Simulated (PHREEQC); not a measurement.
PHREEQC input (ion-association model, phreeqc.dat):

```
SOLUTION 1
  temp 25
  units mmol/kgw
  pH 3.7
  pe 11.8
  Na 0.287
  K 0.576
  Ca 12
  Mg 0.0192
  Cl 3.56
  S(6) 9.55
  Si 0.00992
  Fe(3) 0.743
END
```

Output (species under 1e-12 mol/kgw left out):

```
Initial solution 1.

-----------------------------Solution composition------------------------------

	Elements           Molality       Moles

	Ca                1.200e-02   1.200e-02
	Cl                3.560e-03   3.560e-03
	Fe(3)             7.430e-04   7.430e-04
	K                 5.760e-04   5.760e-04
	Mg                1.920e-05   1.920e-05
	Na                2.870e-04   2.870e-04
	S(6)              9.550e-03   9.550e-03
	Si                9.920e-06   9.920e-06

----------------------------Description of solution----------------------------

                                       pH  =   3.700
                                       pe  =  11.800
    Specific Conductance (µS/cm,  25°C)  = 2047
                        Density (g/cm³)  =   0.99862
                               Volume (L)  =   1.00299
                        Activity of water  =   1.000
                 Ionic strength (mol/kgw)  =   3.464e-02
                       Mass of water (kg)  =   1.000e+00
                 Total alkalinity (eq/kg)  =  -9.955e-04
                       Temperature (°C)  =  25.00
                  Electrical balance (eq)  =   3.980e-03
 Percent error, 100*(Cat-|An|)/(Cat+|An|)  =  10.71
                               Iterations  =  11
                                  Total H  = 1.110136e+02
                                  Total O  = 5.554526e+01

----------------------------Distribution of species----------------------------

                                               Log       Log       Log    mole V
   Species          Molality    Activity  Molality  Activity     Gamma  cm³/mol

   H+              2.297e-04   1.995e-04    -3.639    -3.700    -0.061      0.00
   OH-             6.071e-11   5.071e-11   -10.217   -10.295    -0.078     -3.93
   H2O             5.551e+01   9.996e-01     1.744    -0.000     0.000     18.07
Ca            1.200e-02
   Ca+2            9.214e-03   4.779e-03    -2.036    -2.321    -0.285    -17.70
   CaSO4           2.781e-03   2.803e-03    -2.556    -2.552     0.003      7.50
   CaHSO4+         4.367e-06   3.677e-06    -5.360    -5.435    -0.075     (0)
   CaOH+           4.720e-12   3.974e-12   -11.326   -11.401    -0.075     (0)
Cl            3.560e-03
   Cl-             3.559e-03   2.980e-03    -2.449    -2.526    -0.077     18.22
   FeCl+2          7.221e-07   3.697e-07    -6.141    -6.432    -0.291     (0)
   FeCl2+          5.818e-09   4.921e-09    -8.235    -8.308    -0.073     (0)
   FeCl3           1.455e-12   1.467e-12   -11.837   -11.834     0.003     (0)
Fe(3)         7.430e-04
   Fe(OH)2+        2.597e-04   2.204e-04    -3.585    -3.657    -0.071     (0)
   FeOH+2          2.595e-04   1.328e-04    -3.586    -3.877    -0.291     (0)
   FeSO4+          1.756e-04   1.485e-04    -3.755    -3.828    -0.073     (0)
   Fe+3            1.461e-05   4.107e-06    -4.835    -5.386    -0.551     (0)
   Fe(SO4)2-       1.273e-05   1.072e-05    -4.895    -4.970    -0.075     (0)
   Fe2(OH)2+4      7.454e-06   4.750e-07    -5.128    -6.323    -1.196     (0)
   Fe3(OH)4+5      1.615e-06   2.187e-08    -5.792    -7.660    -1.868     (0)
   FeCl+2          7.221e-07   3.697e-07    -6.141    -6.432    -0.291     (0)
   FeHSO4+2        1.580e-07   7.937e-08    -6.801    -7.100    -0.299     (0)
   Fe(OH)3         1.411e-07   1.422e-07    -6.850    -6.847     0.003     (0)
   FeCl2+          5.818e-09   4.921e-09    -8.235    -8.308    -0.073     (0)
   FeCl3           1.455e-12   1.467e-12   -11.837   -11.834     0.003     (0)
K             5.760e-04
   K+              5.631e-04   4.709e-04    -3.249    -3.327    -0.078      9.14
   KSO4-           1.286e-05   1.091e-05    -4.891    -4.962    -0.071     34.25
Mg            1.920e-05
   Mg+2            1.366e-05   7.217e-06    -4.864    -5.142    -0.277    -21.40
   MgSO4           5.536e-06   5.580e-06    -5.257    -5.253     0.003      5.84
Na            2.870e-04
   Na+             2.824e-04   2.386e-04    -3.549    -3.622    -0.073     -1.26
   NaSO4-          4.649e-06   3.944e-06    -5.333    -5.404    -0.071     15.10
S(6)          9.550e-03
   SO4-2           6.464e-03   3.299e-03    -2.189    -2.482    -0.292     15.10
   CaSO4           2.781e-03   2.803e-03    -2.556    -2.552     0.003      7.50
   FeSO4+          1.756e-04   1.485e-04    -3.755    -3.828    -0.073     (0)
   HSO4-           7.600e-05   6.399e-05    -4.119    -4.194    -0.075     40.42
   KSO4-           1.286e-05   1.091e-05    -4.891    -4.962    -0.071     34.25
   Fe(SO4)2-       1.273e-05   1.072e-05    -4.895    -4.970    -0.075     (0)
   MgSO4           5.536e-06   5.580e-06    -5.257    -5.253     0.003      5.84
   NaSO4-          4.649e-06   3.944e-06    -5.333    -5.404    -0.071     15.10
   CaHSO4+         4.367e-06   3.677e-06    -5.360    -5.435    -0.075     (0)
   FeHSO4+2        1.580e-07   7.937e-08    -6.801    -7.100    -0.299     (0)
Si            9.920e-06
   H4SiO4          9.920e-06   9.999e-06    -5.003    -5.000     0.003     52.08
   H3SiO4-         8.808e-12   7.390e-12   -11.055   -11.131    -0.076     28.12

------------------------------Saturation indices-------------------------------

  Phase               SI** log IAP   log K(298 K,   1 atm)

  Chalcedony       -1.45     -5.00   -3.55  SiO2
  Chrysotile      -35.43     -3.23   32.20  Mg3Si2O5(OH)4
  Fe(OH)3(a)        0.82      5.71    4.89  Fe(OH)3
  Goethite          6.71      5.71   -1.00  FeOOH
  Gypsum           -0.22     -4.80   -4.58  CaSO4:2H2O
  H2(g)           -31.05    -34.15   -3.10  H2
  H2O(g)           -1.50     -0.00    1.50  H2O
  Halite           -7.72     -6.15    1.57  NaCl
  Hematite         15.43     11.43   -4.01  Fe2O3
  Jarosite-K        6.96     -2.25   -9.21  KFe3(SO4)2(OH)6
  O2(g)           -21.19    -24.08   -2.89  O2
  Quartz           -1.02     -5.00   -3.98  SiO2
  Sepiolite       -26.24    -10.48   15.76  Mg2Si3O7.5OH:3H2O
  Sepiolite(d)    -29.14    -10.48   18.66  Mg2Si3O7.5OH:3H2O
  SiO2(a)          -2.29     -5.00   -2.71  SiO2
  Sylvite          -6.75     -5.85    0.90  KCl
  Talc            -34.62    -13.22   21.40  Mg3Si4O10(OH)2

**For a gas, SI = log10(fugacity). Fugacity = pressure * phi / 1 atm.
  For ideal gases, phi = 1.
```

Precipitation was switched off in this run. The solution is supersaturated, for example in Jarosite-K, Fe(OH)3(a), so a real one may precipitate; this is no full list. Rows of some solids may be left out of the saturation table. The printed conductance leaves out ions that have no diffusion coefficient in the database.
